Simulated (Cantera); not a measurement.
Source: NASA polynomial tables (part measured, part estimated), evaluated in Cantera. Values are per mole of reaction as written; species without (g) are pure solids or liquids, kept so even where they would boil at 1 bar. NbO: taken at fixed stoichiometry.

2 NH3(g) + 4 NbO = 2 NO2(g) + 4 Nb + 3 H2(g), with ΔH° = 1838.9 kJ and ΔS° = 448.7 J/K at 300 K.

Problem. How far is the shortcut ΔG° ≈ ΔH°(300 K) − T·ΔS°(300 K) from the full temperature-dependent value at 2175, 2225, 2275, 2325, 2375, 2425, 2475 K?

Solution. 
```json
[
 {"T (K)": "2175", "shortcut (kJ)": "863.1", "full (kJ)": "855.0", "difference (kJ)": "8.0", "difference in log10 K": "-0.19", "condensed phases": "NbO(s), Nb(s)"},
 {"T (K)": "2225", "shortcut (kJ)": "840.7", "full (kJ)": "835.4", "difference (kJ)": "5.3", "difference in log10 K": "-0.12", "condensed phases": "NbO(l), Nb(s)"},
 {"T (K)": "2275", "shortcut (kJ)": "818.2", "full (kJ)": "821.2", "difference (kJ)": "-3.0", "difference in log10 K": "0.07", "condensed phases": "NbO(l), Nb(s)"},
 {"T (K)": "2325", "shortcut (kJ)": "795.8", "full (kJ)": "807.0", "difference (kJ)": "-11.2", "difference in log10 K": "0.25", "condensed phases": "NbO(l), Nb(s)"},
 {"T (K)": "2375", "shortcut (kJ)": "773.4", "full (kJ)": "792.9", "difference (kJ)": "-19.5", "difference in log10 K": "0.43", "condensed phases": "NbO(l), Nb(s)"},
 {"T (K)": "2425", "shortcut (kJ)": "750.9", "full (kJ)": "778.8", "difference (kJ)": "-27.8", "difference in log10 K": "0.60", "condensed phases": "NbO(l), Nb(s)"},
 {"T (K)": "2475", "shortcut (kJ)": "728.5", "full (kJ)": "764.7", "difference (kJ)": "-36.2", "difference in log10 K": "0.76", "condensed phases": "NbO(l), Nb(s)"}
]
```
The shortcut ignores heat capacities and the phase changes listed.
